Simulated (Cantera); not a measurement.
# Reactions in the system H-N-O-Zr

Source: NASA polynomial tables (part measured, part estimated), evaluated in Cantera. Values are per mole of reaction as written; species without (g) are pure solids or liquids, kept so even where they would boil at 1 bar.

4 NH₃(g) + 7 ZrO₂(g) = 2 N₂O(g) + 7 Zr + 6 H₂O₂(g)

```
T (K)  ΔH° (kJ)  ΔS° (J/K)  ΔG° (kJ)  log10 K  condensed phases
-----  --------  ---------  --------  -------  ----------------
1048     1577.9     -497.5    2099.3  -104.63             Zr(α)
1198     1618.3     -461.7    2171.4   -94.68             Zr(β)
1348     1628.8     -453.5    2240.1   -86.80             Zr(β)
1498     1640.2     -445.5    2307.5   -80.46             Zr(β)
1648     1652.7     -437.5    2373.7   -75.23             Zr(β)
1798     1666.7     -429.4    2438.7   -70.85             Zr(β)
1948     1682.3     -421.1    2502.5   -67.10             Zr(β)
2098     1699.7     -412.4    2565.0   -63.86             Zr(β)
2248     1870.1     -332.5    2617.6   -60.82             Zr(l)
2398     1895.3     -321.7    2666.7   -58.09             Zr(l)
```
